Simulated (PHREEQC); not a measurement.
PHREEQC input (ion-association model, wateq4f.dat):

```
SOLUTION 1
  temp 25
  units mmol/kgw
  pH 7 charge
  F 9.666
  N(-3) 4.822
  Si 0.011
  S(6) 0.4
END
```

Output (species under 1e-08 mol/kgw left out):

```
Initial solution 1.

-----------------------------Solution composition------------------------------

	Elements           Molality       Moles

	F                 9.666e-03   9.666e-03
	N(-3)             4.822e-03   4.822e-03
	S(6)              4.000e-04   4.000e-04
	Si                1.100e-05   1.100e-05

----------------------------Description of solution----------------------------

                                       pH  =   3.147      Charge balance
                                       pe  =   4.000
                        Activity of water  =   1.000
                 Ionic strength (mol/kgw)  =   5.948e-03
                       Mass of water (kg)  =   1.000e+00
                 Total alkalinity (eq/kg)  =  -5.644e-03
                       Temperature (°C)  =  25.00
                  Electrical balance (eq)  =  -1.833e-18
 Percent error, 100*(Cat-|An|)/(Cat+|An|)  =  -0.00
                               Iterations  =  20
                                  Total H  = 1.110373e+02
                                  Total O  = 5.550782e+01

----------------------------Distribution of species----------------------------

                                               Log       Log       Log    mole V
   Species          Molality    Activity  Molality  Activity     Gamma  cm³/mol

   H+              7.670e-04   7.125e-04    -3.115    -3.147    -0.032      0.00
   H2O             5.551e+01   9.997e-01     1.744    -0.000     0.000     18.07
F             9.666e-03
   F-              4.703e-03   4.328e-03    -2.328    -2.364    -0.036     (0)
   HF              4.618e-03   4.625e-03    -2.336    -2.335     0.001     (0)
   HF2-            8.346e-05   7.680e-05    -4.079    -4.115    -0.036     (0)
   H2F2            5.566e-05   5.574e-05    -4.254    -4.254     0.001     (0)
   SiF6-2          1.100e-05   7.973e-06    -4.959    -5.098    -0.140     (0)
N(-3)         4.822e-03
   NH4+            4.806e-03   4.427e-03    -2.318    -2.354    -0.036     (0)
   NH4SO4-         1.630e-05   1.504e-05    -4.788    -4.823    -0.035     (0)
S(6)          4.000e-04
   SO4-2           3.639e-04   2.637e-04    -3.439    -3.579    -0.140     (0)
   HSO4-           1.981e-05   1.827e-05    -4.703    -4.738    -0.035     (0)
   NH4SO4-         1.630e-05   1.504e-05    -4.788    -4.823    -0.035     (0)
Si            1.100e-05
   SiF6-2          1.100e-05   7.973e-06    -4.959    -5.098    -0.140     (0)

------------------------------Saturation indices-------------------------------

  Phase               SI** log IAP   log K(298 K,   1 atm)

  Chalcedony       -4.96     -8.51   -3.55  SiO2
  Cristobalite     -4.92     -8.51   -3.59  SiO2
  H2(g)           -14.29    -17.44   -3.15  H2
  H2O(g)           -1.51     -0.00    1.51  H2O
  NH3(g)          -10.22     -8.45    1.77  NH3
  O2(g)           -54.60    -57.49   -2.89  O2
  Quartz           -4.53     -8.51   -3.98  SiO2
  Silicagel        -5.49     -8.51   -3.02  SiO2
  SiO2(a)          -5.80     -8.51   -2.71  SiO2

**For a gas, SI = log10(fugacity). Fugacity = pressure * phi / 1 atm.
  For ideal gases, phi = 1.
```

This is a speciation only: nothing precipitates in the calculation. SiF6-2 is the database's only silicon fluoride. Rows of some solids may be left out of the saturation table. The pe isn't typed and stays at its default of 4, so the indices of metals, sulfur and redox gases mean little.
